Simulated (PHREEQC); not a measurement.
Part of a PHREEQC output (Pitzer model, pitzer.dat) (species under 1e-09 mol/kgw left out):

```
Initial solution 1.

-----------------------------Solution composition------------------------------

	Elements           Molality       Moles

	Cl                1.912e-01   1.912e-01
	K                 1.900e-01   1.900e-01
	Li                1.200e-03   1.200e-03
	S(6)              9.600e-03   9.600e-03

----------------------------Description of solution----------------------------

                                       pH  =   1.918      Charge balance
                                       pe  =   4.000
    Specific Conductance (µS/cm,  37°C)  = 35340
                        Density (g/cm³)  =   1.00274
                               Volume (L)  =   1.01238
                        Activity of water  =   0.993
                 Ionic strength (mol/kgw)  =   2.138e-01
                       Mass of water (kg)  =   1.000e+00
                 Total alkalinity (eq/kg)  =  -1.920e-02
                       Temperature (°C)  =  37.00
                  Electrical balance (eq)  =   2.042e-14
 Percent error, 100*(Cat-|An|)/(Cat+|An|)  =   0.00
                               Iterations  =  16
                         Gamma iterations  =   3
                      Osmotic coefficient  =   0.90807
                         Density of water  =   0.99332
                                  Total H  = 1.110316e+02
                                  Total O  = 5.554462e+01

----------------------------Distribution of species----------------------------

                                                    MacInnes  MacInnes
                                MacInnes       Log       Log       Log    mole V
   Species          Molality    Activity  Molality  Activity     Gamma  cm³/mol

   H+              1.608e-02   1.209e-02    -1.794    -1.918    -0.124      0.00
   H2O             5.551e+01   9.933e-01     1.744    -0.003     0.000     18.14
Cl            1.912e-01
   Cl-             1.912e-01   1.357e-01    -0.719    -0.867    -0.149     18.71
K             1.900e-01
   K+              1.900e-01   1.349e-01    -0.721    -0.870    -0.149      9.69
Li            1.200e-03
   Li+             1.200e-03   9.014e-04    -2.921    -3.045    -0.124     -1.27
S(6)          9.600e-03
   SO4-2           6.480e-03   1.327e-03    -2.188    -2.877    -0.689     17.50
   HSO4-           3.120e-03   2.147e-03    -2.506    -2.668    -0.162     41.33

------------------------------Saturation indices-------------------------------

  Phase               SI** log IAP   log K(310 K,   1 atm)

  Arcanite         -2.88     -4.62   -1.74  K2SO4
  H2O(g)           -1.21     -0.00    1.21  H2O
  Misenite        -27.80    -38.61  -10.81  K8H6(SO4)7
  Sylvite          -2.75     -1.74    1.02  KCl

**For a gas, SI = log10(fugacity). Fugacity = pressure * phi / 1 atm.
  For ideal gases, phi = 1.
```

Q: What share of the S does its main species hold, and what mean charge does dissolved S carry?

A: SO4-2 holds 68 % of the S; over all its species the charge per S is -1.68.

Precipitation was switched off in this run. Complexes and solids missing from the database can't appear. Away from 25 °C the constants follow the database's enthalpies or fits; those with neither stay at their 25 °C values. Rows of some solids may be left out of the saturation table. The pe isn't typed and stays at its default of 4, so the indices of metals, sulfur and redox gases mean little. Solids whose constants lack an enthalpy keep their 25 °C log K in the table.
